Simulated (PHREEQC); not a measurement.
1.1 g of hydrous ferric oxide (600 m²/g; 0.2 weak and 0.005 strong sites per Fe, Dzombak-Morel constants, diffuse double layer) in 1 kg of water with 0.1 mol/kgw of an inert sodium salt and 0.02 mmol/kgw CuSO4, at 25 °C; the pH is set by adding NaOH or the inert anion's acid. Oxygen is held at 0.21 atm. No CO2 enters from the air. Precipitation was switched off in this run.

All values are PHREEQC results (ion-association model, wateq4f.dat), not measurements.

```tsv
pH	S sorbed (%)	Cu sorbed (%)	surface charge σ (C/m²)	surface potential ψ (mV)
3	99.7	0.1	0.358	152
3.5	99.7	1.1	0.345	150
4	99.6	9.2	0.316	146
4.5	99.2	44.3	0.269	137
5	98.3	85.2	0.212	125
5.5	95.1	97.7	0.157	110
6	84.1	99.7	0.110	93
6.5	55.1	100.0	0.074	74
7	19.6	100.0	0.045	53
7.5	4.0	100.0	0.023	30
8	0.6	100.0	0.004	6
8.5	0.1	100.0	-0.013	-18
9	0.0	100.0	-0.034	-42
```

Species that the database lacks are ignored. The database's constant for dissolved Cu(OH)2 is higher than later reviews accept. The oxide is taken as insoluble; below pH 4 it would dissolve.
